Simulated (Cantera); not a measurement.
Predominance diagram of Fe at 1125 K against the partial pressures of O₂ and S₂ (log10, bar). Cantera with NASA thermochemical tables; ideal gases at 1 bar, condensed phases pure. Candidates: Fe(α), FeO(s), FeS(s), Fe₂O₃(s), Fe₃O₄(s). Only these pure phases compete in this equilibrium. FeO, FeS: taken at fixed stoichiometry.

```
log p(S₂) \ log p(O₂)
        columns: -14, -13.1, -12.1, -11.2, -10.2, -9.3, -8.4, -7.4, -6.5, -5.6, -4.6, -3.7, -2.8, -1.8, -0.9, 0.1, 1
      0  A A A B B B B B B B B B B B B B B
   -0.8  A A A B B B B B B B B B B B B B B
   -1.7  A A C C B B B B B B B B B B B B B
   -2.5  A C C C B B B B B B B B B B B B B
   -3.4  A C C C B B B B B B B B B B B B B
   -4.2  C C C C C B B B B B B B B B B B B
   -5.1  C C C C C B B B B B B B B B B B B
   -5.9  C C C C C C B B B B B B B B B B B
   -6.8  C C C C C C B B B B B B B B B B B
   -7.6  C C C C C C C B B B B B B B B B B
   -8.5  C C C C C C C B B B B B B B B B B
   -9.3  C C C C C C C D B B B B B B B B B
  -10.2  C C C C C C C D B B B B B B B B B
    -11  C C C C C C C D D B B B B B B B B
```

A: FeS(s); B: out of reach (another gas would pass 10 bar, or a non-metal would condense); C: Fe₃O₄(s); D: Fe₂O₃(s).
